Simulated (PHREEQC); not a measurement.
PHREEQC input (ion-association model, wateq4f.dat):

```
SOLUTION 1
  temp 25
  units mol/kgw
  pH 7 charge
  S(6) 0.15659
  Al 0.00146
  Ni 0.0044
END
```

Output (species under 1e-12 mol/kgw left out):

```
Initial solution 1.

-----------------------------Solution composition------------------------------

	Elements           Molality       Moles

	Al                1.460e-03   1.460e-03
	Ni                4.400e-03   4.400e-03
	S(6)              1.566e-01   1.566e-01

----------------------------Description of solution----------------------------

                                       pH  =   0.867      Charge balance
                                       pe  =   4.000
                        Activity of water  =   0.994
                 Ionic strength (mol/kgw)  =   2.072e-01
                       Mass of water (kg)  =   1.000e+00
                 Total alkalinity (eq/kg)  =  -3.000e-01
                       Temperature (°C)  =  25.00
                  Electrical balance (eq)  =   1.253e-13
 Percent error, 100*(Cat-|An|)/(Cat+|An|)  =   0.00
                               Iterations  =  13
                                  Total H  = 1.113124e+02
                                  Total O  = 5.613258e+01

----------------------------Distribution of species----------------------------

                                               Log       Log       Log    mole V
   Species          Molality    Activity  Molality  Activity     Gamma  cm³/mol

   H+              1.707e-01   1.359e-01    -0.768    -0.867    -0.099      0.00
   H2O             5.551e+01   9.944e-01     1.744    -0.002     0.000     18.07
Al            1.460e-03
   AlSO4+          9.704e-04   7.050e-04    -3.013    -3.152    -0.139     (0)
   Al+3            2.440e-04   3.137e-05    -3.613    -4.503    -0.891     (0)
   Al(SO4)2-       2.181e-04   1.584e-04    -3.661    -3.800    -0.139     (0)
   AlHSO4+2        2.758e-05   8.496e-06    -4.559    -5.071    -0.511     (0)
   AlOH+2          7.442e-09   2.280e-09    -8.128    -8.642    -0.514     (0)
Ni            4.400e-03
   Ni+2            3.126e-03   9.631e-04    -2.505    -3.016    -0.511     (0)
   NiSO4           1.272e-03   1.334e-03    -2.895    -2.875     0.021     (0)
   Ni(SO4)2-2      1.653e-06   5.092e-07    -5.782    -6.293    -0.511     (0)
   NiOH+           1.305e-12   9.726e-13   -11.884   -12.012    -0.128     (0)
S(6)          1.566e-01
   HSO4-           1.293e-01   9.390e-02    -0.889    -1.027    -0.139     (0)
   SO4-2           2.462e-02   7.106e-03    -1.609    -2.148    -0.540     (0)
   NiSO4           1.272e-03   1.334e-03    -2.895    -2.875     0.021     (0)
   AlSO4+          9.704e-04   7.050e-04    -3.013    -3.152    -0.139     (0)
   Al(SO4)2-       2.181e-04   1.584e-04    -3.661    -3.800    -0.139     (0)
   AlHSO4+2        2.758e-05   8.496e-06    -4.559    -5.071    -0.511     (0)
   Ni(SO4)2-2      1.653e-06   5.092e-07    -5.782    -6.293    -0.511     (0)

------------------------------Saturation indices-------------------------------

  Phase               SI** log IAP   log K(298 K,   1 atm)

  Al(OH)3(a)      -12.71     -1.91   10.80  Al(OH)3
  Basaluminite    -34.22    -11.52   22.70  Al4(OH)10SO4
  Boehmite        -10.49     -1.91    8.58  AlOOH
  Bunsenite       -13.74     -1.29   12.45  NiO
  Diaspore         -8.79     -1.91    6.88  AlOOH
  Gibbsite        -10.02     -1.91    8.11  Al(OH)3
  H2(g)            -9.73    -12.88   -3.15  H2
  H2O(g)           -1.51     -0.00    1.51  H2O
  Jurbanite        -2.56     -5.79   -3.23  AlOHSO4
  Morenosite       -2.82     -5.18   -2.36  NiSO4:7H2O
  Ni(OH)2         -12.09     -1.29   10.80  Ni(OH)2
  Ni4(OH)6SO4     -41.03     -9.03   32.00  Ni4(OH)6SO4
  O2(g)           -63.73    -66.62   -2.89  O2
  Retgersite       -3.14     -5.18   -2.04  NiSO4:6H2O

**For a gas, SI = log10(fugacity). Fugacity = pressure * phi / 1 atm.
  For ideal gases, phi = 1.
```

Precipitation was switched off in this run. Complexes and solids missing from the database can't appear. Rows of some solids may be left out of the saturation table. The pe isn't typed and stays at its default of 4, so the indices of metals, sulfur and redox gases mean little.
